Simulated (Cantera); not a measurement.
Cantera with NASA thermochemical tables; ideal gases at 1 bar, condensed phases pure. Values are per mole of reaction as written; species without (g) are pure solids or liquids, kept so even where they would boil at 1 bar. ZrN: taken at fixed stoichiometry.

ZrN + 5 NO(g) → ZrO2 + 3 N2O(g)

| T (K) | ΔH° (kJ) | ΔS° (J/K) | ΔG° (kJ) | log10 K | condensed phases |
|---|---|---|---|---|---|
| 300 | -943.8 | -382.4 | -829.1 | 144.35 | ZrN(s), ZrO2(monoclinic) |
| 900 | -939.3 | -377.3 | -599.7 | 34.80 | ZrN(s), ZrO2(monoclinic) |
| 975 | -937.9 | -375.8 | -571.5 | 30.61 | ZrN(s), ZrO2(monoclinic) |
| 1050 | -936.5 | -374.4 | -543.3 | 27.03 | ZrN(s), ZrO2(monoclinic) |
| 1125 | ___ | ___ | ___ | ___ | ZrN(s), ZrO2(monoclinic) |
| 1200 | ___ | ___ | ___ | ___ | ZrN(s), ZrO2(monoclinic) |
| 1275 | -932.0 | -370.5 | -459.5 | 18.83 | ZrN(s), ZrO2(monoclinic) |
| 1350 | -930.4 | -369.3 | -431.8 | 16.71 | ZrN(s), ZrO2(monoclinic) |
| 1425 | -928.8 | -368.2 | -404.1 | 14.81 | ZrN(s), ZrO2(monoclinic) |
| 1500 | -921.3 | -363.1 | -376.6 | 13.12 | ZrN(s), ZrO2(tetragonal) |
| 1575 | -920.1 | -362.3 | -349.4 | 11.59 | ZrN(s), ZrO2(tetragonal) |
| 1650 | ___ | ___ | ___ | ___ | ZrN(s), ZrO2(tetragonal) |

Q: Fill in the missing entries.

A: 
- 1125, ΔH° (kJ): -935.0
- 1125, ΔS° (J/K): -373.1
- 1125, ΔG° (kJ): -515.3
- 1125, log10 K: 23.92
- 1200, ΔH° (kJ): -933.5
- 1200, ΔS° (J/K): -371.8
- 1200, ΔG° (kJ): -487.4
- 1200, log10 K: 21.21
- 1650, ΔH° (kJ): -918.9
- 1650, ΔS° (J/K): -361.6
- 1650, ΔG° (kJ): -322.3
- 1650, log10 K: 10.20
